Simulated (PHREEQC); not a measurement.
Part of a PHREEQC output (ion-association model, phreeqc.dat) (species under 1e-09 mol/kgw left out):

```
Initial solution 1.

-----------------------------Solution composition------------------------------

	Elements           Molality       Moles

	C(4)              1.212e-05   1.212e-05  Equilibrium with CO2(g)
	Na                1.100e-03   1.100e-03
	P                 1.100e-01   1.100e-01

----------------------------Description of solution----------------------------

                                       pH  =   1.639      Charge balance
                                       pe  =   4.000
    Specific Conductance (µS/cm,  29°C)  = 9876
                        Density (g/cm³)  =   1.00187
                               Volume (L)  =   1.00892
                        Activity of water  =   0.998
                 Ionic strength (mol/kgw)  =   2.730e-02
                       Mass of water (kg)  =   1.000e+00
                 Total alkalinity (eq/kg)  =  -1.089e-01
                       Total CO2 (mol/kg)  =   1.212e-05
                       Temperature (°C)  =  29.00
                  Electrical balance (eq)  =  -2.224e-10
 Percent error, 100*(Cat-|An|)/(Cat+|An|)  =  -0.00
                               Iterations  =  18
                                  Total H  = 1.113413e+02
                                  Total O  = 5.594624e+01

----------------------------Distribution of species----------------------------

                                               Log       Log       Log    mole V
   Species          Molality    Activity  Molality  Activity     Gamma  cm³/mol

   H+              2.620e-02   2.298e-02    -1.582    -1.639    -0.057      0.00
   H2O             5.551e+01   9.977e-01     1.744    -0.001     0.000     18.09
C(4)          1.212e-05
   CO2             1.212e-05   1.220e-05    -4.916    -4.914     0.003     34.63
Na            1.100e-03
   Na+             1.100e-03   9.423e-04    -2.959    -3.026    -0.067     -1.09
P             1.100e-01
   H3PO4           8.270e-02   8.322e-02    -1.082    -1.080     0.003     47.61
   H2PO4-          2.730e-02   2.347e-02    -1.564    -1.629    -0.066     33.28
   HPO4-2          1.199e-07   6.484e-08    -6.921    -7.188    -0.267      7.09

------------------------------Saturation indices-------------------------------

  Phase               SI** log IAP   log K(302 K,   1 atm)

  CO2(g)           -3.40     -4.91   -1.51  CO2	 Pressure   0.0 atm, phi 1.000
  H2(g)           -11.33    -14.44   -3.11  H2
  H2O(g)           -1.40     -0.00    1.40  H2O
  O2(g)           -59.30    -62.22   -2.92  O2

**For a gas, SI = log10(fugacity). Fugacity = pressure * phi / 1 atm.
  For ideal gases, phi = 1.
```

**Question.** What share of the P does its main species hold, and what mean charge does dissolved P carry?

**Answer.** H3PO4 holds 75 % of the P; over all its species the charge per P is -0.25.

Precipitation was switched off in this run. Complexes and solids missing from the database can't appear. Rows of some solids may be left out of the saturation table. The pe isn't typed and stays at its default of 4, so the indices of metals, sulfur and redox gases mean little.
